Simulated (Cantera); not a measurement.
Charge: 1 mol acetone, 0.017 mol O2, at 1925 K and 1000 Pa.

Cantera equilibrium calculation (NASA polynomials, part measured and part estimated; ideal gas, pure solids and liquids). Candidate condensed phases: C, C6H6, C7H8, C8H18, H2O; 110 gas species. The feed counts by its element totals alone. Equilibrium is a limit: real reactors are often held back by kinetics, nucleation or transport.

Base state: H2 0.736, CO 0.255, H 0.00820, C2H2 (acetylene) 0.000337 (mole fractions); condensed: C(graphite).

Q: What changes in the equilibrium state with this change: 0.36 mol H2S added?

A: 
| species | before | after |
|---|---|---|
| H2 | 0.736 | 0.710 |
| CO | 0.255 | 0.221 |
| CS | 0 | 0.0370 |
| CS2 | 0 | 0.0135 |
| S2 | 0 | 0.00312 |
| H2S | 0 | 0.00289 |
| SH | 0 | 0.00283 |
| C(graphite), mol | 1.96 | 1.73 |
Further candidate phases: H2SO4, S.
